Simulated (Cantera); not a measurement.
Cantera run, input and output.

```python
import numpy as np
import cantera as ct

gas = ct.Solution("gri30.yaml")
gas.TPX = 600, 140000, {'C2H6': 1, 'O2': 2.33, 'N2': 21.2}
inlet = ct.Reservoir(gas, clone=True)
gas.equilibrate("HP")  # start burning
reactor = ct.IdealGasConstPressureReactor(gas, energy="on", clone=False)
exhaust = ct.Reservoir(gas, clone=True)
tau = [0.47, 0.19, 0.073, 0.029, 0.011, 0.0045, 0.0018, 0.00069, 0.00027, 0.00011, 4.2e-05, 1.6e-05][0]
for a, b in ((inlet, reactor), (reactor, exhaust)):
    ct.MassFlowController(a, b, mdot=lambda t: reactor.mass / tau)
net = ct.ReactorNet([reactor])
show = ['C2H6', 'O2', 'OH', 'O', 'NO2', 'CH2O', 'HCN']

rows = []
print(f"{'tau/s':>10s}{'T/K':>9s}" + "".join(f"{s:>11s}" for s in show))
for tau in [0.47, 0.19, 0.073, 0.029, 0.011, 0.0045, 0.0018, 0.00069, 0.00027, 0.00011, 4.2e-05, 1.6e-05]:
    net.initial_time = 0.0
    net.advance(30 * tau)
    before = gas.X
    net.advance(40 * tau)
    drift = np.max(np.abs(gas.X - before) / (gas.X + 1e-9))
    rows.append([gas.T, *gas[show].X, drift])
    print(f"{tau:10.3e}{gas.T:9.1f}" + "".join(f"{x:11.3e}" for x in gas[show].X))
```

Result:

```
     tau/s      T/K       C2H6         O2         OH          O        NO2       CH2O        HCN
 4.700e-01   1515.1  3.090e-05  7.584e-04  2.337e-06  9.056e-08  2.466e-11  3.197e-06  1.638e-06
 1.900e-01   1507.6  5.112e-05  1.191e-03  3.628e-06  2.178e-07  4.687e-11  5.219e-06  2.268e-06
 7.300e-02   1495.9  9.012e-05  1.979e-03  5.636e-06  5.567e-07  8.766e-11  9.440e-06  2.808e-06
 2.900e-02   1476.1  1.695e-04  3.451e-03  8.208e-06  1.380e-06  1.472e-10  1.877e-05  2.581e-06
 1.100e-02   1425.1  4.309e-04  7.564e-03  1.043e-05  3.440e-06  2.072e-10  5.381e-05  9.529e-07
 4.500e-03    600.0  4.077e-02  9.499e-02  7.196e-27  1.760e-28  5.352e-22  6.204e-18  3.398e-21
 1.800e-03    600.0  4.077e-02  9.499e-02  3.358e-27  8.355e-29  8.848e-25  1.027e-20  5.617e-24
 6.900e-04    600.0  4.077e-02  9.499e-02  1.506e-27  3.795e-29  5.589e-26  6.499e-22  3.548e-25
 2.700e-04    600.0  4.077e-02  9.499e-02  6.174e-28  1.607e-29  3.530e-27  4.129e-23  2.241e-26
 1.100e-04    600.0  4.077e-02  9.499e-02  2.540e-28  7.096e-30  2.230e-28  2.648e-24  1.416e-27
 4.200e-05    600.0  4.077e-02  9.499e-02  9.791e-29  3.179e-30  1.409e-29  1.731e-25  8.942e-29
 1.600e-05    600.0  4.077e-02  9.499e-02  3.678e-29  1.523e-30  8.898e-31  1.179e-26  5.649e-30
```

Computed with Cantera and GRI-Mech 3.0 (53 species, 325 reactions).
